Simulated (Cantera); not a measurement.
Input: 1 mol CHF₃, 0.76 mol F₂, held at 1950 K and 0.280 bar.

Equilibrium computed with Cantera from the NASA thermochemical tables; the gas is ideal and each condensed phase is pure. Candidate condensed phases: C, C₆H₆, C₇H₈, C₈H₁₈; 95 gas species. Gases not in the tables: C₂F₆ and larger saturated fluorocarbons. Equilibrium is a limit: real reactors are often held back by kinetics, nucleation or transport.

Base state: HF 0.529, CF₄ 0.459, CF₂ 0.00933, CF₃ 0.00157, F 0.00148, CHF₃ 1.88e-5 (mole fractions); condensed: C(graphite).

### Question
What changes in the equilibrium state with this change: temperature from 1950 K to 2473 K?

### Answer
```tsv
species	before	after
HF	0.529	0.446
CF₄	0.459	0.279
CF₂	0.00933	0.151
F	0.00148	0.107
CF₃	0.00157	0.0154
CF	5.34e-6	0.00110
H	5.59e-7	1.44e-5
C₂F₄	1.79e-6	1.37e-5
C(graphite), mol	0.111	0
```
The tables' values for C₂F₄ are old estimates; treat these amounts as uncertain.

### Question
What changes in the equilibrium state with this change: temperature from 1950 K to 3573 K?

### Answer
```
species            before     after
----------------  -------  --------
F                 0.00148     0.619
HF                  0.529     0.209
CF                5.34e-6    0.0961
CF₄                 0.459   2.49e-6
C₃                  <1e-9    0.0230
CF₂               0.00933    0.0299
C                   <1e-9   0.00877
C₂                  <1e-9   0.00520
C₅                  <1e-9  0.000455
C₂H                 <1e-9  0.000184
C(graphite), mol    0.111         0
```

### Question
What changes in the equilibrium state with this change: pressure from 0.280 bar to 0.100 bar?

### Answer
```
species            before    after
----------------  -------  -------
HF                  0.529    0.526
CF₄                 0.459    0.453
CF₂               0.00933   0.0155
CF                5.34e-6  1.15e-5
F                 0.00148  0.00320
CHF₃              1.88e-5  1.11e-5
CF₃               0.00157  0.00202
C(graphite), mol    0.111    0.106
```
